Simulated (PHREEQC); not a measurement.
## Brackish or sea water: an equilibrium model

Model water analysis in mmol/kgw, 25 °C, pH 7.07:

| constituent | mmol/kgw |
|---|---|
| Na | 267 |
| K | 0.299 |
| Ca | 32 |
| Mg | 9.82 |
| Cl | 255 |
| S(6) | 52.9 |
| Alkalinity (meq/kgw) | 0.00641 |
| Li | 0.653 |

Valence states are taken as typed.

Equilibrium calculation in PHREEQC: Pitzer model, pitzer.dat.

Task: Give the saturation index SI = log(IAP/K) of Nahcolite (NaHCO3), Magnesite (MgCO3), Kieserite (MgSO4:H2O), Mirabilite (Na2SO4:10H2O), before anything precipitates. Which could form?

Result: Nahcolite -5.68; Magnesite -3.44; Kieserite -4.57; Mirabilite -2.44. All of them are undersaturated. (pH 7.07.)

A positive SI says that a solid can form, not how fast.
